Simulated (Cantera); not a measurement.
Input (Python, Cantera) and output of one run.

```python
import numpy as np
import cantera as ct

gas_names = """
    C CH CH2 CH3 CH2OH CH3O CH4 CH3OH CN CO CO2 COOH C2 C2H CHCO,ketyl C2H2,acetylene C2H2,vinylidene
    CH2CO,ketene C2H3,vinyl CH3CN CH3CO,acetyl C2H4 C2H4O,ethylen CH3CHO,ethanal CH3COOH (HCOOH)2 C2H5
    C2H6 CH3OCH3 C2H5OH CCN CNC C2N2 C2O C3 C3H3,propargyl C3H4,allene C3H4,propyne C3H4,cyclo-
    C3H5,allyl C3H6,propylene C3H6,cyclo- C3H6O C3H7,n-propyl C3H7,i-propyl C3H8 C3H8O,1propanol
    C3H8O,2propanol C3O2 C4 C4H2 C4H4,1,3-cyclo- C4H6,butadiene C4H6,2-butyne C4H6,cyclo- C4H8,1-butene
    C4H8,cis2-buten C4H8,tr2-butene C4H8,isobutene C4H8,cyclo- (CH3COOH)2 C4H9,n-butyl C4H9,i-butyl
    C4H9,s-butyl C4H9,t-butyl C4H10,isobutane C4H10,n-butane C4N2 C5 C5H6,1,3cyclo- C5H8,cyclo-
    C5H10,1-pentene C5H10,cyclo- C5H11,pentyl C5H11,t-pentyl C5H12,n-pentane C5H12,i-pentane
    CH3C(CH3)2CH3 C6H2 C6H5,phenyl C6H5O,phenoxy C6H6 C6H5OH,phenol C6H10,cyclo- C6H12,1-hexene
    C6H12,cyclo- C6H13,n-hexyl C7H7,benzyl C7H8 C7H8O,cresol C7H14,1-heptene C7H15,n-heptyl
    C7H16,n-heptane C8H8,styrene C8H10,ethylbenz C8H16,1-octene C8H17,n-octyl C8H18,isooctane
    C8H18,n-octane C9H19,n-nonyl C10H8,naphthale C10H21,n-decyl C12H9,o-bipheny C12H10,bipheny H HCN HCO
    HCCN HNC HNCO HNO HNO2 HNO3 HO2 H2 HCHO,formaldehy HCOOH H2O H2O2 N NCO NH NH2 NH3 NH2OH NO NO2 NO3
    N2 N2H2 N2H4 N2O O OH O2 O3 Ti TiO TiO2
""".split()
cond_names = """
    C(gr) C6H6(L) C7H8(L) C8H18(L),n-octa H2O(s) H2O(L) Ti(a) Ti(b) Ti(L) TiC(s) TiC(L) TiN(s) TiN(L)
    TiO(a) TiO(b) TiO(L) TiO2(ru) TiO2(L) Ti2O3(a) Ti2O3(b) Ti2O3(L) Ti3O5(a) Ti3O5(b) Ti3O5(L) Ti4O7(s)
    Ti4O7(L)
""".split()


def load(file, names, dense=False):
    # The tables refer to 1 bar. Condensed volumes are neglected.
    table = {s.name: s for s in ct.Species.list_from_file(file)}
    out = []
    for n in names:
        d = dict(table[n].input_data)
        d["thermo"] = dict(d["thermo"], **{"reference-pressure": 1e5})
        if dense:
            d["equation-of-state"] = {"model": "constant-volume", "density": "1e6 g/cm^3"}
        out.append(ct.Species.from_dict(d))
    return out


gas = ct.Solution(thermo="ideal-gas", species=load("nasa_gas.yaml", gas_names))
cond = {s.name: ct.Solution(thermo="fixed-stoichiometry", species=[s], name=s.name)
        for s in load("nasa_condensed.yaml", cond_names, dense=True)}
atoms = {
    'Ti(OiPr)4': {'Ti': 1, 'C': 12, 'H': 28, 'O': 4},
    'O2': {'O': 2},
    'H2': {'H': 2},
    'N2': {'N': 2},
}
top_T = {'C(gr)': 4500}  # K; cautious upper limits of use, not melting points


def equilibrate(T, P, feed):
    n = {}
    for name, mol in feed.items():
        for a, k in atoms[name].items():
            n[a] = n.get(a, 0.0) + k * mol
    gas.TPX = T, P, n
    mass = sum(n.values()) * gas.mean_molecular_weight
    gas.equilibrate("TP")
    valid = [c for c in cond.values() if c.min_temp <= T <= top_T.get(c.name, c.max_temp)]
    mix = ct.Mixture([(gas, mass / gas.mean_molecular_weight)] + [(c, 0.0) for c in valid])
    mix.T, mix.P = T, P
    mix.equilibrate("TP", solver="vcs", rtol=1e-11, max_steps=5000)
    return mix


results = []
feed = {'Ti(OiPr)4': 1, 'O2': 2, 'H2': 340, 'N2': 12}  # mol
T = 1623  # K
P = 1000  # Pa
mix = equilibrate(T, P, feed)
results.append((T, P, feed, dict(zip(mix.species_names, mix.species_moles))))
print(gas.report(threshold=0.001))
for i in range(1, mix.n_phases):
    print(f"{mix.phase(i).name:16s} {mix.phase_moles(i):12.5e} mol")
```

Result:

```
       temperature   1623 K
          pressure   1000 Pa
           density   0.00025278 kg/m^3
  mean mol. weight   3.4111 kg/kmol
   phase of matter   gas

                          1 kg             1 kmol
                     ---------------   ---------------
          enthalpy        1.1236e+07        3.8328e+07  J
   internal energy        7.2803e+06        2.4834e+07  J
           entropy             66076        2.2539e+05  J/K
    Gibbs function       -9.6005e+07       -3.2748e+08  J
 heat capacity c_p              9667             32975  J/K
 heat capacity c_v            7229.5             24660  J/K

                      mass frac. Y      mole frac. X     chem. pot. / RT
                     ---------------   ---------------   ---------------
                CO           0.17559          0.021383           -43.654
                H2           0.55887           0.94561           -23.496
                N2            0.2617          0.031866           -34.309
     [ +136 minor]         0.0038329         0.0011376

C(gr)             2.81367e+00 mol
Ti(b)             0.00000e+00 mol
TiC(s)            1.00000e+00 mol
TiN(s)            0.00000e+00 mol
TiO(b)            0.00000e+00 mol
TiO2(ru)          0.00000e+00 mol
Ti2O3(b)          0.00000e+00 mol
Ti3O5(b)          0.00000e+00 mol
Ti4O7(s)          0.00000e+00 mol
```

Equilibrium computed with Cantera from the NASA thermochemical tables; the gas is ideal and each condensed phase is pure. The feed counts by its element totals alone. TiC: taken at fixed stoichiometry.
